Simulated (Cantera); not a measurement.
Source: NASA polynomial tables (part measured, part estimated), evaluated in Cantera. Values are per mole of reaction as written; species without (g) are pure solids or liquids, kept so even where they would boil at 1 bar.

2 NH₃(g) + 4 HgO ⇌ 2 NO₂(g) + 4 Hg + 3 H₂(g)

| T (K) | ΔH° (kJ) | ΔS° (J/K) | ΔG° (kJ) | log10 K |
|---|---|---|---|---|
| 400 | ? | ? | ? | ? |
| 475 | 525.3 | 515.2 | 280.5 | -30.85 |
| 550 | 524.7 | 514.1 | 241.9 | -22.98 |
| 625 | 523.4 | 512.0 | 203.4 | -17.00 |
| 700 | 521.6 | 509.3 | 165.1 | -12.32 |
| 775 | ? | ? | ? | ? |

Task: What belongs in the gaps?

Result: 
- 400, ΔH° (kJ): 525.1
- 400, ΔS° (J/K): 514.8
- 400, ΔG° (kJ): 319.2
- 400, log10 K: -41.68
- 775, ΔH° (kJ): 519.5
- 775, ΔS° (J/K): 506.3
- 775, ΔG° (kJ): 127.1
- 775, log10 K: -8.56
